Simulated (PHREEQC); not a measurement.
PHREEQC input (ion-association model, phreeqc.dat):

```
SOLUTION 1
  temp 25
  units mol/kgw
  pH 7 charge
  S(6) 0.082
  Mn(2) 0.082
  Cl 0.013473
  Ca 0.0067
  F 5.5e-05
  Na 0.000128
END
```

Output (species under 1e-10 mol/kgw left out):

```
Initial solution 1.

-----------------------------Solution composition------------------------------

	Elements           Molality       Moles

	Ca                6.700e-03   6.700e-03
	Cl                1.347e-02   1.347e-02
	F                 5.500e-05   5.500e-05
	Mn(2)             8.200e-02   8.200e-02
	Na                1.280e-04   1.280e-04
	S(6)              8.200e-02   8.200e-02

----------------------------Description of solution----------------------------

                                       pH  =   6.372      Charge balance
                                       pe  =   4.000
    Specific Conductance (µS/cm,  25°C)  = 8560
                        Density (g/cm³)  =   1.00927
                               Volume (L)  =   1.00383
                        Activity of water  =   0.998
                 Ionic strength (mol/kgw)  =   1.979e-01
                       Mass of water (kg)  =   1.000e+00
                 Total alkalinity (eq/kg)  =   5.358e-16
                       Temperature (°C)  =  25.00
                  Electrical balance (eq)  =   5.906e-12
 Percent error, 100*(Cat-|An|)/(Cat+|An|)  =   0.00
                               Iterations  =   7
                                  Total H  = 1.110124e+02
                                  Total O  = 5.583422e+01

----------------------------Distribution of species----------------------------

                                               Log       Log       Log    mole V
   Species          Molality    Activity  Molality  Activity     Gamma  cm³/mol

   H+              5.319e-07   4.244e-07    -6.274    -6.372    -0.098      0.00
   OH-             3.361e-08   2.379e-08    -7.474    -7.624    -0.150     -3.50
   H2O             5.551e+01   9.975e-01     1.744    -0.001     0.000     18.07
Ca            6.700e-03
   Ca+2            3.895e-03   1.255e-03    -2.410    -2.901    -0.492    -17.21
   CaSO4           2.805e-03   2.936e-03    -2.552    -2.532     0.020      7.50
   CaHSO4+         1.097e-08   8.191e-09    -7.960    -8.087    -0.127     (0)
   CaOH+           6.555e-10   4.896e-10    -9.183    -9.310    -0.127     (0)
Cl            1.347e-02
   Cl-             1.270e-02   9.096e-03    -1.896    -2.041    -0.145     18.46
   MnCl+           7.709e-04   5.700e-04    -3.113    -3.244    -0.131     -2.88
   MnCl2           2.162e-06   2.263e-06    -5.665    -5.645     0.020     85.89
   MnCl3-          7.668e-09   5.670e-09    -8.115    -8.246    -0.131     44.23
F             5.500e-05
   F-              4.989e-05   3.531e-05    -4.302    -4.452    -0.150     -0.93
   MnF+            5.083e-06   3.758e-06    -5.294    -5.425    -0.131     (0)
   HF              2.148e-08   2.248e-08    -7.668    -7.648     0.020     12.50
   NaF             1.744e-09   1.826e-09    -8.758    -8.739     0.020      7.26
Mn(2)         8.200e-02
   Mn+2            4.684e-02   1.538e-02    -1.329    -1.813    -0.484    -17.55
   MnSO4           3.438e-02   3.598e-02    -1.464    -1.444     0.020     22.54
   MnCl+           7.709e-04   5.700e-04    -3.113    -3.244    -0.131     -2.88
   MnF+            5.083e-06   3.758e-06    -5.294    -5.425    -0.131     (0)
   MnCl2           2.162e-06   2.263e-06    -5.665    -5.645     0.020     85.89
   MnOH+           1.257e-06   9.293e-07    -5.901    -6.032    -0.131     (0)
   MnCl3-          7.668e-09   5.670e-09    -8.115    -8.246    -0.131     44.23
Na            1.280e-04
   Na+             1.201e-04   8.985e-05    -3.921    -4.046    -0.126     -0.93
   NaSO4-          7.931e-06   5.923e-06    -5.101    -5.227    -0.127     17.53
   NaF             1.744e-09   1.826e-09    -8.758    -8.739     0.020      7.26
S(6)          8.200e-02
   SO4-2           4.481e-02   1.315e-02    -1.349    -1.881    -0.532     16.07
   MnSO4           3.438e-02   3.598e-02    -1.464    -1.444     0.020     22.54
   CaSO4           2.805e-03   2.936e-03    -2.552    -2.532     0.020      7.50
   NaSO4-          7.931e-06   5.923e-06    -5.101    -5.227    -0.127     17.53
   HSO4-           7.267e-07   5.428e-07    -6.139    -6.265    -0.127     40.65
   CaHSO4+         1.097e-08   8.191e-09    -7.960    -8.087    -0.127     (0)

------------------------------Saturation indices-------------------------------

  Phase               SI** log IAP   log K(298 K,   1 atm)

  Fluorite         -1.21    -11.81  -10.60  CaF2
  Gypsum           -0.20     -4.78   -4.58  CaSO4:2H2O
  H2(g)           -20.79    -23.89   -3.10  H2
  H2O(g)           -1.50     -0.00    1.50  H2O
  Halite           -7.66     -6.09    1.57  NaCl
  Hausmannite      -7.50     53.53   61.03  Mn3O4
  Manganite        -4.04     21.30   25.34  MnOOH
  O2(g)           -41.70    -44.59   -2.89  O2
  Pyrochroite      -4.27     10.93   15.20  Mn(OH)2
  Pyrolusite       -9.71     31.67   41.38  MnO2:H2O

**For a gas, SI = log10(fugacity). Fugacity = pressure * phi / 1 atm.
  For ideal gases, phi = 1.
```

Precipitation was switched off in this run. Rows of some solids may be left out of the saturation table. The pe isn't typed and stays at its default of 4, so the indices of metals, sulfur and redox gases mean little.
